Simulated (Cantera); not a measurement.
Feed: 1 mol CH3SiH3, 0.06 mol C2H4, 330 mol H2, 0.18 mol CH4.

Cantera equilibrium calculation (NASA polynomials, part measured and part estimated; ideal gas, pure solids and liquids). Candidate condensed phases: C, C6H6, C7H8, C8H18, Si, SiC; 87 gas species. The feed counts by its element totals alone. Kinetics and transport are ignored.

What condenses at these points (T in °C, P in Pa): (1550, 42000); (1950, 240); (1450, 7500); (1150, 240); (1150, 18000); (1850, 100); (2150, 100000)?


| T (°C) | P in Pa | condensed phases | Si condensed (%) |
|---|---|---|---|
| 1550 | 42000 | C + SiC | 100.0 |
| 1950 | 240 | gas only | 0.0 |
| 1450 | 7500 | C + SiC | 100.0 |
| 1150 | 240 | C + SiC | 100.0 |
| 1150 | 18000 | C + SiC | 100.0 |
| 1850 | 100 | C | 0.0 |
| 2150 | 100000 | SiC | 23.6 |
